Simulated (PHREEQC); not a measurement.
Part of a PHREEQC output (ion-association model, phreeqc.dat) (species under 1e-09 mol/kgw left out):

```
Initial solution 1.

-----------------------------Solution composition------------------------------

	Elements           Molality       Moles

	C(4)              7.600e-06   7.600e-06
	Li                2.500e-03   2.500e-03

----------------------------Description of solution----------------------------

                                       pH  =  12.102      Charge balance
                                       pe  =   4.000
    Specific Conductance (µS/cm,   5°C)  = 333
                        Density (g/cm³)  =   1.00004
                               Volume (L)  =   1.00002
                        Activity of water  =   1.000
                 Ionic strength (mol/kgw)  =   2.507e-03
                       Mass of water (kg)  =   1.000e+00
                 Total alkalinity (eq/kg)  =   2.500e-03
                       Total CO2 (mol/kg)  =   7.600e-06
                       Temperature (°C)  =   5.00
                  Electrical balance (eq)  =   3.469e-18
 Percent error, 100*(Cat-|An|)/(Cat+|An|)  =   0.00
                               Iterations  =  11
                                  Total H  = 1.110149e+02
                                  Total O  = 5.550872e+01

----------------------------Distribution of species----------------------------

                                               Log       Log       Log    mole V
   Species          Molality    Activity  Molality  Activity     Gamma  cm³/mol

   OH-             2.485e-03   2.355e-03    -2.605    -2.628    -0.023     -5.50
   H2O             5.551e+01   9.999e-01     1.744    -0.000     0.000     18.02
C(4)          7.600e-06
   CO3-2           7.420e-06   6.018e-06    -5.130    -5.221    -0.091     -8.57
   HCO3-           1.799e-07   1.707e-07    -6.745    -6.768    -0.023     22.38
Li            2.500e-03
   Li+             2.500e-03   2.374e-03    -2.602    -2.625    -0.023     -0.70

------------------------------Saturation indices-------------------------------

  Phase               SI** log IAP   log K(278 K,   1 atm)

  CO2(g)          -11.16    -12.35   -1.19  CO2
  H2(g)           -32.23    -35.26   -3.03  H2
  H2O(g)           -2.06     -0.00    2.06  H2O
  O2(g)           -26.06    -28.78   -2.71  O2

**For a gas, SI = log10(fugacity). Fugacity = pressure * phi / 1 atm.
  For ideal gases, phi = 1.
```

Question: What share of the C does its main species hold, and what mean charge does dissolved C carry?

Answer: CO3-2 holds 98 % of the C; over all its species the charge per C is -1.98.

This is a speciation only: nothing precipitates in the calculation. Constants without temperature data keep their 25 °C values here. Rows of some solids may be left out of the saturation table. The pe isn't typed and stays at its default of 4, so the indices of metals, sulfur and redox gases mean little. Solids whose constants lack an enthalpy keep their 25 °C log K in the table.
